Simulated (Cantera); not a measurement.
Input (Python, Cantera) and output of one run.

```python
import numpy as np
import cantera as ct

gas_names = """
    O O2
""".split()
cond_names = """
    TiO(a) TiO(b) TiO(L) TiO2(ru) TiO2(L) Ti4O7(s) Ti4O7(L) Ti3O5(a) Ti3O5(b) Ti3O5(L)
""".split()


def load(file, names, dense=False):
    # The tables refer to 1 bar. Condensed volumes are neglected.
    table = {s.name: s for s in ct.Species.list_from_file(file)}
    out = []
    for n in names:
        d = dict(table[n].input_data)
        d["thermo"] = dict(d["thermo"], **{"reference-pressure": 1e5})
        if dense:
            d["equation-of-state"] = {"model": "constant-volume", "density": "1e6 g/cm^3"}
        out.append(ct.Species.from_dict(d))
    return out


species = {s.name: s for s in load("nasa_gas.yaml", gas_names) + load("nasa_condensed.yaml", cond_names)}
# Each term lists the table entries of one substance; the one whose range holds T is used.
reactions = {
    'O(g) + TiO = TiO2':
        [(-1, ['O']), (-1, ['TiO(a)', 'TiO(b)', 'TiO(L)']), (1, ['TiO2(ru)', 'TiO2(L)'])],
    '6 Ti4O7 = 8 Ti3O5 + O2(g)':
        [(-6, ['Ti4O7(s)', 'Ti4O7(L)']), (8, ['Ti3O5(a)', 'Ti3O5(b)', 'Ti3O5(L)']), (1, ['O2'])],
}


def pick(names, T):
    return next(species[n] for n in names if species[n].thermo.min_temp <= T <= species[n].thermo.max_temp)


results = []
for label, terms in reactions.items():
    print(label)
    print("     T/K   dH/kJ  dS/(J/K)   dG/kJ   log10 K")
    for T in [300, 898, 998, 1098, 1198, 1298, 1398, 1498]:
        used = [(nu, pick(names, T)) for nu, names in terms]
        dH = sum(nu * s.thermo.h(T) for nu, s in used) / 1e6
        dS = sum(nu * s.thermo.s(T) for nu, s in used) / 1e3
        dG = dH - T * dS / 1e3
        logK = -dG * 1e6 / (ct.gas_constant * T * np.log(10))
        results.append((label, T, dH, dS, dG, logK, [s.name for _, s in used]))
        print(f"{T:8g} {dH:8.1f} {dS:8.1f} {dG:8.1f} {logK:8.2f}")
```

Output:

```
O(g) + TiO = TiO2
     T/K   dH/kJ  dS/(J/K)   dG/kJ   log10 K
     300   -651.3   -145.6   -607.6   105.79
     898   -653.1   -149.2   -519.2    30.20
     998   -653.6   -149.6   -504.2    26.39
    1098   -654.1   -150.2   -489.2    23.27
    1198   -654.8   -150.8   -474.2    20.67
    1298   -659.8   -154.8   -459.0    18.47
    1398   -660.8   -155.5   -443.5    16.57
    1498   -661.9   -156.2   -427.9    14.92
6 Ti4O7 = 8 Ti3O5 + O2(g)
     T/K   dH/kJ  dS/(J/K)   dG/kJ   log10 K
     300    753.9     47.5    739.7  -128.78
     898    832.1    249.6    608.0   -35.36
     998    825.0    242.1    583.4   -30.54
    1098    820.0    237.2    559.5   -26.61
    1198    817.1    234.7    535.9   -23.37
    1298    816.6    234.3    512.5   -20.62
    1398    818.6    235.8    489.0   -18.27
    1498    823.4    239.1    465.2   -16.22
```

Standard-state values (1 bar) from the NASA 1993 polynomials, evaluated with Cantera. TiO: taken at fixed stoichiometry. Condensed species are held in their standard states even where they would react or evaporate.
